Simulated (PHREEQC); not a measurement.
Part of a PHREEQC output (ion-association model, phreeqc.dat) (species under 1e-09 mol/kgw left out):

```
Initial solution 1.

-----------------------------Solution composition------------------------------

	Elements           Molality       Moles

	C(4)              3.160e-01   3.160e-01  Equilibrium with CO2(g)
	Na                2.800e-01   2.800e-01

----------------------------Description of solution----------------------------

                                       pH  =   7.073      Charge balance
                                       pe  =   4.000
    Specific Conductance (µS/cm,  20°C)  = 16761
                        Density (g/cm³)  =   1.01559
                               Volume (L)  =   1.00936
                        Activity of water  =   0.990
                 Ionic strength (mol/kgw)  =   2.602e-01
                       Mass of water (kg)  =   1.000e+00
                 Total alkalinity (eq/kg)  =   2.800e-01
                       Total CO2 (mol/kg)  =   3.160e-01
                       Temperature (°C)  =  20.00
                  Electrical balance (eq)  =  -2.467e-11
 Percent error, 100*(Cat-|An|)/(Cat+|An|)  =  -0.00
                               Iterations  =   5
                                  Total H  = 1.112911e+02
                                  Total O  = 5.641761e+01

----------------------------Distribution of species----------------------------

                                               Log       Log       Log    mole V
   Species          Molality    Activity  Molality  Activity     Gamma  cm³/mol

   OH-             1.167e-07   8.023e-08    -6.933    -7.096    -0.163     -3.62
   H+              1.071e-07   8.449e-08    -6.970    -7.073    -0.103      0.00
   H2O             5.551e+01   9.902e-01     1.744    -0.004     0.000     18.05
C(4)          3.160e-01
   HCO3-           2.588e-01   1.894e-01    -0.587    -0.723    -0.136     25.34
   CO2             3.667e-02   3.894e-02    -1.436    -1.410     0.026     34.19
   NaHCO3          1.980e-02   2.102e-02    -1.703    -1.677     0.026      1.80
   NaCO3-          3.530e-04   2.608e-04    -3.452    -3.584    -0.131      0.08
   CO3-2           3.292e-04   9.442e-05    -3.483    -4.025    -0.542     -3.82
   (CO2)2          2.212e-05   2.348e-05    -4.655    -4.629     0.026     68.37
Na            2.800e-01
   Na+             2.598e-01   1.917e-01    -0.585    -0.717    -0.132     -1.12
   NaHCO3          1.980e-02   2.102e-02    -1.703    -1.677     0.026      1.80
   NaCO3-          3.530e-04   2.608e-04    -3.452    -3.584    -0.131      0.08

------------------------------Saturation indices-------------------------------

  Phase               SI** log IAP   log K(293 K,   1 atm)

  CO2(g)           -0.00     -1.41   -1.41  CO2	 Pressure   1.0 atm, phi 0.994
  H2(g)           -22.19    -25.27   -3.09  H2
  H2O(g)           -1.64     -0.00    1.63  H2O
  O2(g)           -40.63    -43.48   -2.85  O2

**For a gas, SI = log10(fugacity). Fugacity = pressure * phi / 1 atm.
  For ideal gases, phi = 1.
```

Q: What share of the C does its main species hold, and what mean charge does dissolved C carry?

A: HCO3- holds 82 % of the C; over all its species the charge per C is -0.82.

No solid was allowed to form. Rows of some solids may be left out of the saturation table. The pe isn't typed and stays at its default of 4, so the indices of metals, sulfur and redox gases mean little.
